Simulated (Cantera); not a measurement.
Cantera run, input and output.

```python
import numpy as np
import cantera as ct

gas = ct.Solution("gri30.yaml")
gas.TPX = 1023, 1000000, {'CH2O': 0.0021, 'O2': 0.0095, 'N2': 1}
reactor = ct.IdealGasConstPressureReactor(gas, energy="off", clone=False)
net = ct.ReactorNet([reactor])
net.rtol, net.atol = 1e-08, 1e-18
show = ['CH2O', 'O2', 'C2H6', 'O', 'H2O2', 'C2H']
times = np.geomspace(3e-05, 6, 13)

steps = ct.SolutionArray(gas, extra=["t"])
rows = []
print(f"{'t/s':>10s}{'T/K':>9s}{'P/Pa':>11s}" + "".join(f"{s:>11s}" for s in show))
for t in times:
    while net.time < t:
        t_next = net.step()
        steps.append(gas.state, t=t_next)
    rows.append([np.interp(t, steps.t, y) for y in (steps.T, steps.P, *steps(*show).X.T)])
    print(f"{t:10.3e}{rows[-1][0]:9.1f}{rows[-1][1]:11.4g}" + "".join(f"{x:11.3e}" for x in rows[-1][2:]))
rate = np.gradient(steps.T, steps.t)
print("integrator steps:", len(steps.t))
if steps.T.max() > steps.T[0] + 200:
    print(f"time of steepest temperature rise: {steps.t[rate.argmax()]:.4e} s")
gas.TPX = 1023, 1000000, {'CH2O': 0.0021, 'O2': 0.0095, 'N2': 1}
gas.equilibrate("TP")
print(f"equilibrium (TP): T = {gas.T:.1f} K  " + "  ".join(f"{s} {gas[s].X[0]:.3e}" for s in show))
```

Output:

```
       t/s      T/K       P/Pa       CH2O         O2       C2H6          O       H2O2        C2H
 3.000e-05   1023.0      1e+06  2.076e-03  9.391e-03  8.939e-31  4.395e-12  2.280e-09  6.556e-42
 8.296e-05   1023.0      1e+06  2.076e-03  9.391e-03  5.251e-29  6.123e-12  1.732e-08  6.643e-41
 2.294e-04   1023.0      1e+06  2.076e-03  9.391e-03  6.367e-27  1.221e-11  1.305e-07  2.273e-39
 6.344e-04   1023.0      1e+06  2.073e-03  9.388e-03  2.753e-24  4.543e-11  1.107e-06  8.335e-37
 1.754e-03   1023.0      1e+06  2.020e-03  9.352e-03  7.089e-21  4.699e-10  1.866e-05  2.720e-32
 4.852e-03   1023.0      1e+06  8.368e-04  8.763e-03  2.458e-18  9.089e-09  1.677e-04  3.352e-27
 1.342e-02   1023.0      1e+06  3.400e-07  8.325e-03  3.410e-19  4.672e-08  2.713e-06  1.366e-26
 3.710e-02   1023.0      1e+06  3.233e-08  8.282e-03  1.514e-19  1.610e-08  4.117e-07  2.032e-27
 1.026e-01   1023.0      1e+06  1.183e-09  8.223e-03  5.095e-20  1.321e-08  2.587e-07  7.669e-28
 2.837e-01   1023.0      1e+06  3.006e-12  8.110e-03  6.906e-21  1.121e-08  1.510e-07  1.310e-28
 7.846e-01   1023.0      1e+06  5.758e-13  7.941e-03  7.262e-22  8.420e-09  6.320e-08  9.421e-30
 2.170e+00   1023.0      1e+06  1.263e-13  7.737e-03  2.036e-23  5.639e-09  2.480e-08  1.104e-30
 6.000e+00   1023.0      1e+06  1.828e-14  7.517e-03  1.392e-26  2.988e-09  9.794e-09  1.813e-31
integrator steps: 1541
equilibrium (TP): T = 1023.0 K  CH2O 7.202e-30  O2 7.311e-03  C2H6 8.177e-82  O 8.475e-12  H2O2 2.108e-12  C2H 2.248e-70
```

Computed with Cantera and GRI-Mech 3.0 (53 species, 325 reactions).
